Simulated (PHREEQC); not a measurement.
PHREEQC input (Pitzer model, pitzer.dat):

```
SOLUTION 1
  temp 25
  units mol/kgw
  pH 7 charge
  Cl 0.778
  Li 0.74
  Ba 0.019
END
```

Output (species under 1e-08 mol/kgw left out):

```
Initial solution 1.

-----------------------------Solution composition------------------------------

	Elements           Molality       Moles

	Ba                1.900e-02   1.900e-02
	Cl                7.780e-01   7.780e-01
	Li                7.400e-01   7.400e-01

----------------------------Description of solution----------------------------

                                       pH  =   6.831      Charge balance
                                       pe  =   4.000
    Specific Conductance (µS/cm,  25°C)  = 59086
                        Density (g/cm³)  =   1.01808
                               Volume (L)  =   1.01694
                        Activity of water  =   0.973
                 Ionic strength (mol/kgw)  =   7.970e-01
                       Mass of water (kg)  =   1.000e+00
                 Total alkalinity (eq/kg)  =  -2.515e-17
                       Temperature (°C)  =  25.00
                  Electrical balance (eq)  =   1.626e-15
 Percent error, 100*(Cat-|An|)/(Cat+|An|)  =   0.00
                               Iterations  =   6
                         Gamma iterations  =   4
                      Osmotic coefficient  =   0.98696
                         Density of water  =   0.99704
                                  Total H  = 1.110124e+02
                                  Total O  = 5.550622e+01

----------------------------Distribution of species----------------------------

                                                    MacInnes  MacInnes
                                MacInnes       Log       Log       Log    mole V
   Species          Molality    Activity  Molality  Activity     Gamma  cm³/mol

   H+              1.559e-07   1.475e-07    -6.807    -6.831    -0.024      0.00
   OH-             1.559e-07   6.675e-08    -6.807    -7.176    -0.368     -2.43
   H2O             5.551e+01   9.730e-01     1.744    -0.012     0.000     18.07
Ba            1.900e-02
   Ba+2            1.900e-02   4.491e-03    -1.721    -2.348    -0.626    -10.84
Cl            7.780e-01
   Cl-             7.780e-01   4.808e-01    -0.109    -0.318    -0.209     18.85
Li            7.400e-01
   Li+             7.400e-01   6.760e-01    -0.131    -0.170    -0.039     -0.65

------------------------------Saturation indices-------------------------------

  Phase               SI** log IAP   log K(298 K,   1 atm)

  H2O(g)           -1.51     -0.01    1.50  H2O

**For a gas, SI = log10(fugacity). Fugacity = pressure * phi / 1 atm.
  For ideal gases, phi = 1.
```

No solid was allowed to form. Rows of some solids may be left out of the saturation table. The pe isn't typed and stays at its default of 4, so the indices of metals, sulfur and redox gases mean little.
